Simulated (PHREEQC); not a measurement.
4.5 g of hydrous ferric oxide (600 m²/g; 0.2 weak and 0.005 strong sites per Fe, Dzombak-Morel constants, diffuse double layer) in 1 kg of water with 0.05 mol/kgw of an inert sodium salt and 1.1e-05 mol/kgw NaH2PO4 and 2.7e-05 mol/kgw CdCl2, at 25 °C; the pH is set by adding NaOH or the inert anion's acid. Oxygen alone is held at its pressure in air (log pO2 = -0.68). CO2 from the air is kept out. Nothing may precipitate in this run.

The series has 13 steps of pH, from 3 to 9.

Equilibrium calculation in PHREEQC: ion-association model, wateq4f.dat.

**Question.** Near which pH is half of the Cd sorbed, and on which side is more sorbed?

**Answer.** Near pH 5.6, with more sorbed at higher pH.

Complexes and solids missing from the database can't appear. H3PO4, which wateq4f.dat lacks, is added to it with the constant of phreeqc.dat. The database has no phosphate complexes of Cd. The oxide is taken as insoluble; below pH 4 it would dissolve.
